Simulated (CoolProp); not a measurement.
A single-stage vapour-compression cycle with the fluid: evaporating at 276.15 K (dew point), condensing at 346.15 K (bubble point), superheat 5 K, subcooling 2 K, compressor efficiency 0.6, no pressure losses. The same conditions are run with several fluids, on thermodynamics alone (safety and materials aside).

Values from CoolProp's reference Helmholtz-energy equation of state of each fluid (R1336mzz(Z): McLinden 2020; n-perfluoropentane: Gao 2022; trans-2-butene: Lemmon 2005; ammonia: Gao 2020; isopentane: Lemmon 2006; isobutane: Bücker 2006).

```csv
fluid,cooling COP,pressure ratio,discharge temperature (K),refrigerating effect (kJ/kg),volumetric capacity (kJ/m³)
R1336mzz(Z),1.61,12.5,357.1,97.4,199
n-perfluoropentane,0.994,11.5,346.1,28.9,126
trans-2-butene,1.72,7.74,377.2,247,680
ammonia,1.74,7.40,519.5,928,3480
isopentane,1.67,9.80,359.2,210,260
isobutane,1.54,6.66,363.4,188,863
```

The compression ends wet for: n-perfluoropentane.
